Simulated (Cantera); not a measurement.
What does this Cantera script print?

```python
import numpy as np
import cantera as ct

gas = ct.Solution("gri30.yaml")
gas.TPX = 950, 52000, {'C2H6': 0.015, 'O2': 0.0086, 'N2': 1}
inlet = ct.Reservoir(gas, clone=True)

reactor = ct.IdealGasConstPressureReactor(gas, energy="off", clone=False)
exhaust = ct.Reservoir(gas, clone=True)
tau = [20, 6, 1.8, 0.55, 0.17, 0.05, 0.015, 0.0046, 0.0014, 0.00042, 0.00013][0]
for a, b in ((inlet, reactor), (reactor, exhaust)):
    ct.MassFlowController(a, b, mdot=lambda t: reactor.mass / tau)
net = ct.ReactorNet([reactor])
show = ['C2H6', 'O2', 'HCO', 'H', 'H2O2']

rows = []
print(f"{'tau/s':>10s}{'T/K':>9s}" + "".join(f"{s:>11s}" for s in show))
for tau in [20, 6, 1.8, 0.55, 0.17, 0.05, 0.015, 0.0046, 0.0014, 0.00042, 0.00013]:
    net.initial_time = 0.0
    net.advance(30 * tau)
    before = gas.X
    net.advance(40 * tau)
    drift = np.max(np.abs(gas.X - before) / (gas.X + 1e-9))
    rows.append([gas.T, *gas[show].X, drift])
    print(f"{tau:10.3e}{gas.T:9.1f}" + "".join(f"{x:11.3e}" for x in gas[show].X))
```

Output:

```
     tau/s      T/K       C2H6         O2        HCO          H       H2O2
 2.000e+01    950.0  1.420e-03  2.728e-04  1.876e-09  8.455e-08  5.087e-07
 6.000e+00    950.0  2.382e-03  5.362e-04  5.095e-09  1.279e-07  2.740e-06
 1.800e+00    950.0  3.861e-03  1.108e-03  1.139e-08  1.793e-07  1.770e-05
 5.500e-01    950.0  1.464e-02  8.397e-03  4.858e-14  7.482e-11  2.970e-07
 1.700e-01    950.0  1.465e-02  8.401e-03  3.313e-15  2.480e-11  3.707e-08
 5.000e-02    950.0  1.465e-02  8.402e-03  1.766e-16  1.346e-11  2.475e-09
 1.500e-02    950.0  1.465e-02  8.402e-03  1.129e-17  9.655e-12  8.495e-11
 4.600e-03    950.0  1.465e-02  8.402e-03  9.890e-19  6.490e-12  1.512e-12
 1.400e-03    950.0  1.465e-02  8.402e-03  8.542e-20  3.147e-12  1.110e-14
 4.200e-04    950.0  1.465e-02  8.402e-03  6.576e-21  9.668e-13  2.974e-17
 1.300e-04    950.0  1.465e-02  8.402e-03  5.748e-22  1.951e-13  3.821e-20
```

Cantera simulation using GRI-Mech 3.0 (53 species, 325 reactions); the numbers are that mechanism's predictions, not measurements. GRI-Mech 3.0 stops at C3 and has no aromatics, soot or wall deposition, so with more carbon than oxygen in the feed, carbon stays in small species such as C2H2 where larger ones or solid carbon would form.
